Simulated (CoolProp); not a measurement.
Values from CoolProp's reference Helmholtz-energy equation of state, Akasaka 2012.

Problem. Give the vapour pressure (bar), enthalpy of vaporisation (kJ/kg), vapour Z of saturated CF3OCH3 (HFE-143m) at 85.35 °C.

Solution. 
```tsv
T (°C)	p (bar)	enthalpy of vaporisation (kJ/kg)	vapour Z
85.35	24.8	102	0.568
```
